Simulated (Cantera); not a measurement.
A Cantera script and what it prints.

```python
import numpy as np
import cantera as ct

gas_names = [...]  # 169 gases of nasa_gas.yaml made of C, H, N, O
cond_names = """
    C(gr) C6H6(L) C7H8(L) C8H18(L),n-octa H2O(s) H2O(L)
""".split()


# ... load() reads the species with a 1 bar reference pressure and builds the phases ...
atoms = {
    'C2H6': {'C': 2, 'H': 6},
    'O2': {'O': 2},
    'N2': {'N': 2},
}
top_T = {'C(gr)': 4500}  # K; cautious upper limits of use, not melting points


# ... equilibrate(T, P, feed) seeds the gas with the atoms and calls Mixture.equilibrate('TP', solver="vcs", rtol=1e-11, max_steps=5000) ...
results = []
feed = {'C2H6': 1, 'O2': 0.57, 'N2': 15}  # mol
P = 100000  # Pa
for T in [2500, 2750, 3000, 3250, 3500, 3750, 4000, 4250, 4500, 4750, 5000]:
    mix = equilibrate(T, P, feed)
    results.append((T, P, feed, dict(zip(mix.species_names, mix.species_moles))))

top = {s: max(r[3][s] / sum(r[3][g] for g in gas_names) for r in results) for s in gas_names}
cols = sorted((s for s in top if top[s] > 1e-05), key=lambda s: -top[s])[:8]
seen = [c for c in cond_names if any(r[3].get(c, 0) > 1e-12 for r in results)]
print("log10 of partial pressures in bar; condensed amounts in mol")
print(f"{'T/K':>10s}" + "".join(f"{s[:9]:>10s}" for s in cols + seen))
for T, P, feed, n in results:
    ng = sum(n[g] for g in gas_names)
    print(f"{T:10.4g}" + "".join(f"{np.log10(max(n[s] / ng * P / 1e5, 1e-99)):10.3f}" for s in cols)
          + "".join(f"{n.get(c, 0):10.4g}" for c in seen))
```

Output:

```
log10 of partial pressures in bar; condensed amounts in mol
       T/K        N2         H        H2        CO       HCN         N         C        CN     C(gr)
      2500    -0.115    -2.031    -0.863    -1.227    -1.639    -6.592    -6.779    -4.044    0.3047
      2750    -0.122    -1.623    -0.916    -1.230    -1.481    -5.681    -5.481    -3.288         0
      3000    -0.129    -1.289    -0.974    -1.237    -1.507    -4.921    -4.551    -2.807         0
      3250    -0.139    -1.031    -1.076    -1.247    -1.561    -4.279    -3.769    -2.408         0
      3500    -0.152    -0.845    -1.233    -1.260    -1.667    -3.730    -3.122    -2.090         0
      3750    -0.165    -0.723    -1.448    -1.274    -1.853    -3.255    -2.615    -1.868         0
      4000    -0.175    -0.652    -1.708    -1.285    -2.122    -2.838    -2.243    -1.745         0
      4250    -0.183    -0.615    -1.991    -1.293    -2.459    -2.469    -1.988    -1.708         0
      4500    -0.188    -0.599    -2.275    -1.298    -2.833    -2.140    -1.821    -1.734         0
      4750    -0.194    -0.592    -2.546    -1.303    -3.216    -1.845    -1.712    -1.796         0
      5000    -0.201    -0.592    -2.800    -1.309    -3.592    -1.580    -1.638    -1.878         0
```

Cantera equilibrium calculation (NASA polynomials, part measured and part estimated; ideal gas, pure solids and liquids).
